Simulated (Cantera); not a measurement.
A closed system holds: 1 mol SiC, 0.032 mol CO2, 10 mol N2, held at 0.560 Pa.

Cantera equilibrium calculation (NASA polynomials, part measured and part estimated; ideal gas, pure solids and liquids). Candidate condensed phases: C, Si, SiC, SiO2, Si2N2O, Si3N4; 34 gas species. Rates play no part. All values below are at 1350 K.

Base state: N2 0.994, CO 0.00477, SiO 0.00159 (mole fractions); condensed: SiC(s).

Question: What changes in the equilibrium state with this change: CO2 from 0.032 to 0.024 mol?

Answer: 
```
species       before    after
-----------  -------  -------
N2             0.994    0.995
CO           0.00477  0.00358
SiO          0.00159  0.00119
SiC(s), mol    0.984    0.988
```
